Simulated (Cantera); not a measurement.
A closed system holds: 1 mol Cu2O, 1.1 mol CH4, 0.56 mol N2, 18 mol CO, at 0.0133 bar.

Method: chemical equilibrium by Gibbs-energy minimisation in Cantera with the NASA 1993 tables (ideal gas, pure condensed phases). Candidate condensed phases: C, C6H6, C7H8, C8H18, Cu, CuO, Cu(OH)2, Cu2O, H2O; 139 gas species. Kinetics and transport are ignored. All values below are at 2223 K.

Base state: CO 0.793, Cu 0.0835, H2 0.0829, N2 0.0226, H 0.0160, HCN 0.00140, C2H2 (acetylene) 0.000240, HNC 0.000115 (mole fractions); condensed: C(graphite).

Task: What changes in the equilibrium state with this change: Cu2O replaced by Fe2O3?

Result: 
```
species            before     after
----------------  -------  --------
CO                  0.793     0.741
Fe                      0    0.0822
H2                 0.0829    0.0608
Cu                 0.0835         0
CO2               8.29e-8    0.0535
H2O               4.64e-8    0.0235
H                  0.0160    0.0137
N2                 0.0226    0.0233
FeO                     0   0.00103
HCN               0.00140   1.65e-9
OH                1.29e-9  0.000765
C(graphite), mol   0.0517         0
```
Further candidate phases: Fe, Fe(CO)5, FeO, Fe(OH)2, Fe(OH)3, Fe2O3, Fe3O4.
